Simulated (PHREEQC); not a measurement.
## City or well water: speciation

A made-up water analysis in mg/L, 10 °C, pH 5.76, pe 12.3:

| constituent | mg/L |
|---|---|
| Na | 2.65 |
| K | 16.1 |
| Ca | 23.3 |
| Mg | 2.27 |
| Cl | 9.99 |
| S(6) as SO4 | 36.8 |
| Alkalinity as HCO3 | 49.7 |
| F | 1.07 |
| N(5) as NO3 | 0.0481 |
| Cd | 0.343 |

Na is adjusted to close the charge balance.
Valence states are taken as typed.

Computed with PHREEQC (ion-association model, phreeqc.dat).

**Question.** Give the saturation index SI = log(IAP/K) of Gypsum (CaSO4:2H2O), Fluorite (CaF2), before anything precipitates. Which could form?

**Answer.** Gypsum -2.30; Fluorite -1.11. All of them are undersaturated. (pH 5.76.)

At this temperature some constants are extrapolated from 25 °C, and those without enthalpy data are left unchanged.

A positive SI says that a solid can form, not how fast.
